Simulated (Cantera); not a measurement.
Cantera run, input and output.

```python
import numpy as np
import cantera as ct

gas = ct.Solution("gri30.yaml")
gas.TPX = 2100, 120000, {'CH4': 1, 'CO2': 0.69}
reactor = ct.IdealGasConstPressureReactor(gas, energy="off", clone=False)
net = ct.ReactorNet([reactor])
net.rtol, net.atol = 1e-08, 1e-18
show = ['CH4', 'CO2', 'CH2O', 'H2O2', 'CH2', 'CH3']
times = np.geomspace(2e-06, 4, 9)

steps = ct.SolutionArray(gas, extra=["t"])
rows = []
print(f"{'t/s':>10s}{'T/K':>9s}{'P/Pa':>11s}" + "".join(f"{s:>11s}" for s in show))
for t in times:
    while net.time < t:
        t_next = net.step()
        steps.append(gas.state, t=t_next)
    rows.append([np.interp(t, steps.t, y) for y in (steps.T, steps.P, *steps(*show).X.T)])
    print(f"{t:10.3e}{rows[-1][0]:9.1f}{rows[-1][1]:11.4g}" + "".join(f"{x:11.3e}" for x in rows[-1][2:]))
rate = np.gradient(steps.T, steps.t)
print("integrator steps:", len(steps.t))
if steps.T.max() > steps.T[0] + 200:
    print(f"time of steepest temperature rise: {steps.t[rate.argmax()]:.4e} s")
gas.TPX = 2100, 120000, {'CH4': 1, 'CO2': 0.69}
gas.equilibrate("TP")
print(f"equilibrium (TP): T = {gas.T:.1f} K  " + "  ".join(f"{s} {gas[s].X[0]:.3e}" for s in show))
```

Result:

```
       t/s      T/K       P/Pa        CH4        CO2       CH2O       H2O2        CH2        CH3
 2.000e-06   2100.0    1.2e+05  5.820e-01  4.067e-01  8.352e-06  2.397e-13  4.178e-06  6.804e-03
 1.226e-05   2100.0    1.2e+05  4.783e-01  3.864e-01  3.264e-04  1.685e-12  4.098e-05  2.383e-02
 7.521e-05   2100.0    1.2e+05  1.501e-01  2.486e-01  9.414e-05  1.702e-11  2.503e-05  9.562e-03
 4.612e-04   2100.0    1.2e+05  2.411e-02  6.454e-02  1.720e-05  1.144e-10  1.535e-05  2.106e-03
 2.828e-03   2100.0    1.2e+05  1.079e-02  1.706e-02  3.683e-06  4.458e-11  7.556e-06  9.420e-04
 1.734e-02   2100.0    1.2e+05  4.426e-03  3.407e-03  3.059e-07  1.428e-12  2.076e-06  3.433e-04
 1.064e-01   2100.0    1.2e+05  9.445e-04  1.592e-05  1.077e-07  2.989e-17  3.800e-07  7.118e-05
 6.523e-01   2100.0    1.2e+05  8.832e-04  4.219e-07  1.076e-07  2.148e-20  3.547e-07  6.656e-05
 4.000e+00   2100.0    1.2e+05  8.832e-04  4.219e-07  1.076e-07  2.148e-20  3.547e-07  6.656e-05
integrator steps: 1872
equilibrium (TP): T = 2100.0 K  CH4 8.834e-04  CO2 4.234e-07  CH2O 1.076e-07  H2O2 2.163e-20  CH2 3.548e-07  CH3 6.657e-05
```

Cantera simulation using GRI-Mech 3.0 (53 species, 325 reactions); the numbers are that mechanism's predictions, not measurements.
